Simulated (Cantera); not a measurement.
An isothermal, constant-pressure homogeneous reactor starts with 0.918 % C2H4, 0.405 % O2, 98.7 % N2, equivalence ratio 6.8, at 1523 K and 5.00 bar.

Cantera simulation using GRI-Mech 3.0 (53 species, 325 reactions); the numbers are that mechanism's predictions, not measurements. GRI-Mech 3.0 was tuned for natural gas; its chemistry of ethylene as a main component is partial and can be far from experiment. GRI-Mech 3.0 stops at C3 and has no aromatics, soot or wall deposition, so with more carbon than oxygen in the feed, carbon stays in small species such as C2H2 where larger ones or solid carbon would form.

One state of this run: x C2H4 = 5.40e-5; x O2 = 2.36e-6; x CH3 = 2.34e-6; x C2H2 = 0.00592; x NO2 = <1e-12; x CH2O = 1.75e-8; x OH = 8.84e-9. x: mole fraction; the columns are a selection and need not sum to one.

Q: Which value of t (s) does it belong to?
(A) 0.557
(B) 0.0928
(C) 0.0155
(D) 2.00e-6

A: B, 0.0928
